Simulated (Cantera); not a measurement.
An isothermal, constant-pressure homogeneous reactor starts with C2H6 : O2 : N2 = 0.036 : 0.0078 : 1 (molar parts), at 1375 K and 4.40 bar.

Cantera simulation using GRI-Mech 3.0 (53 species, 325 reactions); the numbers are that mechanism's predictions, not measurements. GRI-Mech 3.0 stops at C3 and has no aromatics, soot or wall deposition, so with more carbon than oxygen in the feed, carbon stays in small species such as C2H2 where larger ones or solid carbon would form.

x: mole fraction; the columns are a selection and need not sum to one.

| t (s) | x C2H6 | x O2 | x CH2O | x CO | x HCO | x CH4 |
|---|---|---|---|---|---|---|
| 3.00e-6 | 0.0345 | 0.00747 | 1.91e-8 | 1.34e-10 | <1e-12 | 1.66e-6 |
| 9.17e-6 | 0.0344 | 0.00747 | 4.60e-7 | 7.17e-9 | 7.70e-11 | 1.37e-5 |
| 2.80e-5 | 0.0338 | 0.00742 | 1.96e-5 | 8.66e-7 | 8.33e-9 | 8.74e-5 |
| 8.57e-5 | 0.0301 | 0.00711 | 0.000177 | 4.96e-5 | 1.11e-7 | 0.000421 |
| 0.000262 | 0.0186 | 0.00567 | 0.000455 | 0.000844 | 4.68e-7 | 0.00171 |
| 0.000801 | [?] | [?] | [?] | [?] | [?] | [?] |
| 0.00245 | [?] | [?] | [?] | [?] | [?] | [?] |
| 0.00749 | 7.60e-5 | 5.00e-5 | 3.09e-6 | 0.00888 | 8.53e-10 | 0.00811 |
| 0.0229 | 3.58e-5 | 7.75e-6 | 3.56e-7 | 0.00906 | 1.36e-10 | 0.00840 |
| 0.0700 | 2.09e-5 | 4.13e-7 | 1.74e-8 | 0.00906 | 7.10e-11 | 0.00861 |
| 0.214 | 1.63e-5 | 5.83e-10 | 3.38e-9 | 0.00905 | 6.23e-11 | 0.00898 |
| 0.654 | 1.54e-5 | <1e-12 | 3.45e-9 | 0.00904 | 5.70e-11 | 0.00989 |
| 2.00 | 1.42e-5 | <1e-12 | 3.65e-9 | 0.00903 | 4.82e-11 | 0.0118 |

What belongs in the gaps?


- 0.000801, x C2H6: 0.00301
- 0.000801, x O2: 0.00158
- 0.000801, x CH2O: 0.000183
- 0.000801, x CO: 0.00551
- 0.000801, x HCO: 2.63e-7
- 0.000801, x CH4: 0.00536
- 0.00245, x C2H6: 0.000322
- 0.00245, x O2: 0.000251
- 0.00245, x CH2O: 2.14e-5
- 0.00245, x CO: 0.00815
- 0.00245, x HCO: 1.15e-8
- 0.00245, x CH4: 0.00739
